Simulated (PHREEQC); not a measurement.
Synthetic water in mg/L, 20 °C, pH 2.28, pe 8.2: Na 116; K 3; Ca 225; Mg 74.8; Cl 280; S(6) as SO4 1260; N(5) as NO3 25.7; Br 0.683; Cu(2) 0.188; Li 0.272.

Valence states are taken as typed.

All values are PHREEQC results (ion-association model, wateq4f.dat), not measurements.

Q: Give the saturation index SI = log(IAP/K) of Epsomite (MgSO4:7H2O), Mirabilite (Na2SO4:10H2O), Gypsum (CaSO4:2H2O), Chalcanthite (CuSO4:5H2O), before anything precipitates. Which could form?

A: Epsomite -3.17; Mirabilite -5.80; Gypsum -0.50; Chalcanthite -5.70. All of them are undersaturated. (pH 2.28.)
